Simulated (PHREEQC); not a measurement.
PHREEQC input (ion-association model, phreeqc.dat):

```
SOLUTION 1
  temp 35
  units mol/kgw
  pH 7 charge
  F 0.0145
  N(-3) 0.0033
  P 0.16
  C(4) 1 CO2(g) -1
END
```

Output (species under 1e-10 mol/kgw left out):

```
Initial solution 1.

-----------------------------Solution composition------------------------------

	Elements           Molality       Moles

	C(4)              2.628e-03   2.628e-03  Equilibrium with CO2(g)
	F                 1.450e-02   1.450e-02
	N(-3)             3.300e-03   3.300e-03
	P                 1.600e-01   1.600e-01

----------------------------Description of solution----------------------------

                                       pH  =   1.571      Charge balance
                                       pe  =   4.000
    Specific Conductance (µS/cm,  35°C)  = 13332
                        Density (g/cm³)  =   1.00260
                               Volume (L)  =   1.01350
                        Activity of water  =   0.996
                 Ionic strength (mol/kgw)  =   3.424e-02
                       Mass of water (kg)  =   1.000e+00
                 Total alkalinity (eq/kg)  =  -1.712e-01
                       Total CO2 (mol/kg)  =   2.628e-03
                       Temperature (°C)  =  35.00
                  Electrical balance (eq)  =  -4.771e-16
 Percent error, 100*(Cat-|An|)/(Cat+|An|)  =  -0.00
                               Iterations  =  13
                                  Total H  = 1.115168e+02
                                  Total O  = 5.615147e+01

----------------------------Distribution of species----------------------------

                                               Log       Log       Log    mole V
   Species          Molality    Activity  Molality  Activity     Gamma  cm³/mol

   H+              3.094e-02   2.683e-02    -1.509    -1.571    -0.062      0.00
   H2O             5.551e+01   9.964e-01     1.744    -0.002     0.000     18.12
C(4)          2.628e-03
   CO2             2.628e-03   2.648e-03    -2.580    -2.577     0.003     34.92
   (CO2)2          1.744e-07   1.758e-07    -6.758    -6.755     0.003     69.83
   HCO3-           5.688e-08   4.816e-08    -7.245    -7.317    -0.072     25.49
F             1.450e-02
   HF              1.411e-02   1.422e-02    -1.851    -1.847     0.003     12.90
   F-              3.529e-04   2.941e-04    -3.452    -3.532    -0.079     -1.14
   HF2-            2.040e-05   1.713e-05    -4.690    -4.766    -0.076     22.56
N(-3)         3.300e-03
   NH4+            3.300e-03   2.724e-03    -2.481    -2.565    -0.083     18.31
   NH3             1.136e-10   1.145e-10    -9.945    -9.941     0.003     24.72
P             1.600e-01
   H3PO4           1.261e-01   1.271e-01    -0.899    -0.896     0.003     47.88
   H2PO4-          3.387e-02   2.868e-02    -1.470    -1.542    -0.072     33.16
   HPO4-2          1.380e-07   7.007e-08    -6.860    -7.154    -0.294      6.94

------------------------------Saturation indices-------------------------------

  Phase               SI** log IAP   log K(308 K,   1 atm)

  CO2(g)           -1.00     -2.58   -1.58  CO2	 Pressure   0.1 atm, phi 0.999
  H2(g)           -11.21    -14.33   -3.12  H2
  H2O(g)           -1.26     -0.00    1.26  H2O
  NH3(g)          -11.54     -9.94    1.60  NH3
  O2(g)           -57.63    -60.59   -2.96  O2

**For a gas, SI = log10(fugacity). Fugacity = pressure * phi / 1 atm.
  For ideal gases, phi = 1.
```

Precipitation was switched off in this run. Rows of some solids may be left out of the saturation table. The pe isn't typed and stays at its default of 4, so the indices of metals, sulfur and redox gases mean little. Solids whose constants lack an enthalpy keep their 25 °C log K in the table.
